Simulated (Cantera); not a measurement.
Dilute partial oxidation

A perfectly stirred reactor is fed with 2.19 % C₂H₄, 2.66 % O₂, 95.1 % N₂, at 1.00 bar; it is held at 1573 K, and followed from long to short residence time.

Cantera simulation using GRI-Mech 3.0 (53 species, 325 reactions); the numbers are that mechanism's predictions, not measurements. GRI-Mech 3.0 was tuned for natural gas; its chemistry of ethylene as a main component is partial and can be far from experiment. The temperature is held fixed by assumption; the heat of reaction is taken as removed at once.

```tsv
τ (s)	x C₂H₄	x O₂	x CH₂O	x CH₂CO	x NO	x HCO	x H
6.6	3.17e-5	5.37e-5	2.00e-7	4.42e-6	1.82e-7	4.46e-10	1.07e-5
2.6	4.77e-5	0.000101	3.76e-7	8.15e-6	2.26e-7	7.06e-10	1.41e-5
1.0	7.35e-5	0.000179	6.70e-7	1.38e-5	2.97e-7	1.35e-9	2.01e-5
0.39	0.000113	0.000294	1.15e-6	2.09e-5	4.12e-7	2.94e-9	3.01e-5
0.15	0.000172	0.000465	1.95e-6	2.85e-5	6.07e-7	7.12e-9	4.71e-5
0.059	0.000258	0.000706	3.29e-6	3.54e-5	9.02e-7	1.81e-8	7.44e-5
0.023	0.000386	0.00105	5.56e-6	4.23e-5	1.32e-6	4.90e-8	0.000119
0.0090	0.000578	0.00155	9.29e-6	5.09e-5	1.82e-6	1.35e-7	0.000188
0.0035	0.000882	0.00229	1.54e-5	6.59e-5	2.36e-6	3.76e-7	0.000293
0.0014	0.00138	0.00338	2.51e-5	9.65e-5	2.80e-6	9.91e-7	0.000427
```
x: mole fraction; the columns are a selection and need not sum to one.
